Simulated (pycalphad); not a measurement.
Effect of Si content in Mg-Si-Cu

Computed with pycalphad from the COST 507 light-alloy database (1999), at 1 atm. The data set is of 1999 and partly superseded. Amounts are mole fractions of atoms.

```tsv
alloy	liquidus (K)	first solid	solidus (K)	phases at 730 K
Mg-0.33Si-7.19Cu (at.%)	858	hcp	752	hcp 0.78, CUMG2 0.21, MG2SI 0.01
Mg-0.99Si-7.19Cu (at.%)	856	hcp	752	hcp 0.76, CUMG2 0.21, MG2SI 0.03
Mg-1.32Si-7.19Cu (at.%)	855	hcp	752	hcp 0.75, CUMG2 0.21, MG2SI 0.04
Mg-5.28Si-7.19Cu (at.%)	…	…	752	…
```

Question: Some entries are withheld; supply them.

Answer: 
- Mg-5.28Si-7.19Cu (at.%), liquidus (K): 996
- Mg-5.28Si-7.19Cu (at.%), first solid: MG2SI
- Mg-5.28Si-7.19Cu (at.%), phases at 730 K: hcp 0.63, CUMG2 0.22, MG2SI 0.16

Database names, with the compositions (at.%) that they take in these runs: CUMG2: Mg 67 Cu 33; MG2SI: Mg 67 Si 33.
